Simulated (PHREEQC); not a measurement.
PHREEQC input (Pitzer model, pitzer.dat):

```
SOLUTION 1
  temp 5
  units mol/kgw
  pH 7 charge
  K 3.4
END
```

Output (species under 1e-12 mol/kgw left out):

```
Initial solution 1.

-----------------------------Solution composition------------------------------

	Elements           Molality       Moles

	K                 3.400e+00   3.400e+00

----------------------------Description of solution----------------------------

                                       pH  =  15.593      Charge balance
                                       pe  =   4.000
    Specific Conductance (µS/cm,   5°C)  = 241840
                        Density (g/cm³)  =   1.15092
                               Volume (L)  =   1.03462
                        Activity of water  =   0.853
                 Ionic strength (mol/kgw)  =   3.400e+00
                       Mass of water (kg)  =   1.000e+00
                 Total alkalinity (eq/kg)  =   3.400e+00
                       Temperature (°C)  =   5.00
                  Electrical balance (eq)  =   6.593e-12
 Percent error, 100*(Cat-|An|)/(Cat+|An|)  =   0.00
                               Iterations  =  16
                         Gamma iterations  =   4
                      Osmotic coefficient  =   1.29822
                         Density of water  =   0.99996
                                  Total H  = 1.144124e+02
                                  Total O  = 5.890622e+01

----------------------------Distribution of species----------------------------

                                                    MacInnes  MacInnes
                                MacInnes       Log       Log       Log    mole V
   Species          Molality    Activity  Molality  Activity     Gamma  cm³/mol

   OH-             3.400e+00   6.229e+00     0.531     0.794     0.263     -0.39
   H2O             5.551e+01   8.530e-01     1.744    -0.069     0.000     18.02
K             3.400e+00
   K+              3.400e+00   2.589e+00     0.531     0.413    -0.118     10.56

------------------------------Saturation indices-------------------------------

  Phase               SI** log IAP   log K(278 K,   1 atm)

  H2O(g)           -2.13     -0.07    2.06  H2O

**For a gas, SI = log10(fugacity). Fugacity = pressure * phi / 1 atm.
  For ideal gases, phi = 1.
```

No solid was allowed to form. Species that the database lacks are ignored. In brines, pH and single-ion activities rest on the MacInnes convention. Away from 25 °C the constants follow the database's enthalpies or fits; those with neither stay at their 25 °C values. Rows of some solids may be left out of the saturation table. The pe isn't typed and stays at its default of 4, so the indices of metals, sulfur and redox gases mean little. Solids whose constants lack an enthalpy keep their 25 °C log K in the table.
